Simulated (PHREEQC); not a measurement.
Synthetic water in mg/L, 10 °C, pH 2.47, pe 9.1:

```tsv
constituent	mg/L
Na	1920
K	251
Ca	162
Mg	240
Cl	1130
S(6) as SO4	4280
Sr	263
Mn(2)	190
Cu(2)	1.01
Zn	7.5
N(5) as NO3	0.971
```

Cl is adjusted to close the charge balance.
Valence states are taken as typed.

Model: ion-association model, phreeqc.dat, run in PHREEQC.

| quantity | before | after |
|---|---|---|
| ionic strength (mol/kgw) | 0.162 | 0.591 |
| SO4-2 (mol/kgw) | 0.0307 | 0.106 |
| Mg+2 (mol/kgw) | 0.00642 | 0.0220 |
| NaSO4- (mol/kgw) | 0.00363 | 0.0316 |
| SI of Gypsum (CaSO4:2H2O) | -0.45 | +0.29 |
| SI of Celestite (SrSO4) | +1.41 | +2.16 |

Q: Which change was made?
(A) Mn(2) from 190 to 570 mg/L
(B) all concentrations times 4 at the same typed pH
(C) Mg from 240 to 480 mg/L

A: B, all concentrations times 4 at the same typed pH

Precipitation was switched off in this run. Some of these states are supersaturated (in Celestite, Gypsum, for instance). Away from 25 °C the constants follow the database's enthalpies or fits; those with neither stay at their 25 °C values.
